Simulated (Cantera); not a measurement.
A Cantera script and its output.

```python
import numpy as np
import cantera as ct

gas = ct.Solution("gri30.yaml")
gas.TPX = 598, 170000, {'C2H4': 1, 'O2': 3, 'N2': 11.3}
flame = ct.FreeFlame(gas, width=0.028)
flame.set_refine_criteria(ratio=3, slope=0.08, curve=0.16)
flame.transport_model = "mixture-averaged"
flame.solve(loglevel=0, auto=True)
z, T = flame.grid, flame.T
thick = (T[-1] - T[0]) / np.gradient(T, z).max()
show = ['C2H4', 'O2', 'NO2', 'HO2', 'OH', 'CO2']
print(f"laminar burning velocity  {flame.velocity[0] * 100:.3f} cm/s")
print(f"burnt temperature         {T[-1]:.1f} K")
print(f"thermal thickness         {thick * 1e3:.4f} mm")
print(f"grid points               {len(z)}")
z0 = z[flame.heat_release_rate.argmax()]
print(f"{'z/mm':>9s}{'T/K':>9s}{'u/(m/s)':>9s}" + "".join(f"{s:>11s}" for s in show))
rows = []
for k in (-3, -2, -1.5, -1, -0.5, -0.25, 0, 0.25, 0.5, 1, 2, 4, 8):
    zz = z0 + k * thick
    rows.append([k * thick, np.interp(zz, z, T), np.interp(zz, z, flame.velocity),
                 *(np.interp(zz, z, flame.X[gas.species_index(s)]) for s in show)])
    print(f"{rows[-1][0] * 1e3:9.3f}{rows[-1][1]:9.1f}{rows[-1][2]:9.3f}" + "".join(f"{x:11.3e}" for x in rows[-1][3:]))
```

Output:

```
laminar burning velocity  243.654 cm/s
burnt temperature         2523.7 K
thermal thickness         0.1428 mm
grid points               152
     z/mm      T/K  u/(m/s)       C2H4         O2        NO2        HO2         OH        CO2
   -0.428    598.0    2.437  6.535e-02  1.960e-01  2.450e-12  6.623e-08  1.599e-11  7.338e-09
   -0.286    598.2    2.439  6.530e-02  1.959e-01  5.946e-11  1.278e-06  2.188e-09  2.044e-07
   -0.214    599.5    2.447  6.521e-02  1.956e-01  5.398e-10  9.324e-06  5.267e-08  2.114e-06
   -0.143    610.2    2.498  6.482e-02  1.943e-01  5.360e-09  7.270e-05  1.268e-06  2.633e-05
   -0.071    831.5    3.454  5.650e-02  1.755e-01  6.191e-08  7.819e-04  1.540e-04  1.325e-03
   -0.036   1255.8    5.315  3.510e-02  1.367e-01  3.525e-08  9.552e-04  9.497e-04  6.299e-03
    0.000   1686.5    7.274  1.032e-02  9.058e-02  1.118e-08  3.783e-04  2.931e-03  1.592e-02
    0.036   1925.0    8.368  1.063e-03  5.925e-02  4.109e-09  6.881e-05  6.384e-03  2.799e-02
    0.071   2003.2    8.703  4.389e-05  4.415e-02  4.295e-09  1.806e-05  9.260e-03  3.988e-02
    0.143   2060.6    8.896  3.680e-08  3.387e-02  5.791e-09  1.059e-05  1.122e-02  5.707e-02
    0.286   2133.0    9.139  1.753e-12  2.845e-02  7.592e-09  8.051e-06  1.188e-02  7.076e-02
    0.571   2220.8    9.453  7.327e-18  2.514e-02  1.187e-08  5.977e-06  1.177e-02  7.755e-02
    1.142   2319.1    9.804  3.489e-24  2.194e-02  2.182e-08  4.246e-06  1.099e-02  8.326e-02
```

Model: GRI-Mech 3.0 (53 species, 325 reactions), integrated in Cantera. GRI-Mech 3.0 was tuned for natural gas; its chemistry of ethylene as a main component is partial and can be far from experiment. Burning velocities carry a grid error of a few per cent, more on coarse grids.
